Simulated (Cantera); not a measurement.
# Stirred combustor or abatement burner

A perfectly stirred reactor is fed with 2.43 % C₂H₆, 8.87 % O₂, 88.7 % N₂, equivalence ratio 0.96, at 11.8 atm; it is adiabatic with a 625 K inlet, and is followed from long to short residence time, starting on the burning branch (τ in s: 0.15, 0.048, 0.016, 0.0051, 0.0016, 0.00054, 0.00017, 5.7e-05, 1.8e-05).

Computed with Cantera and GRI-Mech 3.0 (53 species, 325 reactions). The pressure lies above the range GRI-Mech 3.0 was tuned for (to about 10 atm).

```json
[
 {"τ (s)": "0.15", "T (K)": "1604", "x C₂H₆": "8.69e-7", "x O₂": "0.00376", "x CH₂O": "2.27e-7", "x N₂O": "6.24e-7", "x O": "3.78e-6", "x C₂H₂": "9.31e-6", "x OH": "0.000109"},
 {"τ (s)": "0.048", "T (K)": "1601", "x C₂H₆": "2.03e-6", "x O₂": "0.00394", "x CH₂O": "5.54e-7", "x N₂O": "8.24e-7", "x O": "6.96e-6", "x C₂H₂": "1.56e-5", "x OH": "0.000144"},
 {"τ (s)": "0.016", "T (K)": "1596", "x C₂H₆": "4.63e-6", "x O₂": "0.00430", "x CH₂O": "1.42e-6", "x N₂O": "8.88e-7", "x O": "1.24e-5", "x C₂H₂": "2.45e-5", "x OH": "0.000183"},
 {"τ (s)": "0.0051", "T (K)": "1584", "x C₂H₆": "1.15e-5", "x O₂": "0.00508", "x CH₂O": "4.10e-6", "x N₂O": "8.20e-7", "x O": "2.12e-5", "x C₂H₂": "3.80e-5", "x OH": "0.000219"},
 {"τ (s)": "0.0016", "T (K)": "1551", "x C₂H₆": "3.83e-5", "x O₂": "0.00733", "x CH₂O": "1.49e-5", "x N₂O": "6.82e-7", "x O": "2.86e-5", "x C₂H₂": "6.28e-5", "x OH": "0.000193"},
 {"τ (s)": "0.00054", "T (K)": "625", "x C₂H₆": "0.0243", "x O₂": "0.0887", "x CH₂O": "<1e-12", "x N₂O": "<1e-12", "x O": "<1e-12", "x C₂H₂": "<1e-12", "x OH": "<1e-12"},
 {"τ (s)": "0.00017", "T (K)": "625", "x C₂H₆": "0.0243", "x O₂": "0.0887", "x CH₂O": "<1e-12", "x N₂O": "<1e-12", "x O": "<1e-12", "x C₂H₂": "<1e-12", "x OH": "<1e-12"},
 {"τ (s)": "5.7e-5", "T (K)": "625", "x C₂H₆": "0.0243", "x O₂": "0.0887", "x CH₂O": "<1e-12", "x N₂O": "<1e-12", "x O": "<1e-12", "x C₂H₂": "<1e-12", "x OH": "<1e-12"},
 {"τ (s)": "1.8e-5", "T (K)": "625", "x C₂H₆": "0.0243", "x O₂": "0.0887", "x CH₂O": "<1e-12", "x N₂O": "<1e-12", "x O": "<1e-12", "x C₂H₂": "<1e-12", "x OH": "<1e-12"}
]
```
x: mole fraction; the columns are a selection and need not sum to one.
